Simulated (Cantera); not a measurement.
Feed: 1 mol CuO, 17 mol CO, 0.24 mol N2, 0.75 mol CH4, at 2273 K and 10.0 Torr.

These are equilibrium values from Cantera (NASA tables, ideal gas, pure condensed phases), not measurements of a reactor. Candidate condensed phases: C, C6H6, C7H8, C8H18, Cu, CuO, Cu(OH)2, Cu2O, H2O; 139 gas species. The numbers say what is thermodynamically allowed, not how fast it happens.

Problem. What is the equilibrium state?

Solution. 
```
Property                                   Result
--------------------------------------  ---------
x(CO)                                       0.850
x(H2)                                      0.0602
x(Cu)                                      0.0483
x(H)                                       0.0179
x(N2)                                      0.0116
x(CO2)                                    0.00856
x(H2O)                                    0.00334
x(OH)                                    0.000154
x(O)                                      3.13e-5
gas amount                              20.68 mol
log10 activity of Cu(l) (absent)            -1.79
log10 activity of C(graphite) (absent)      -5.03
```
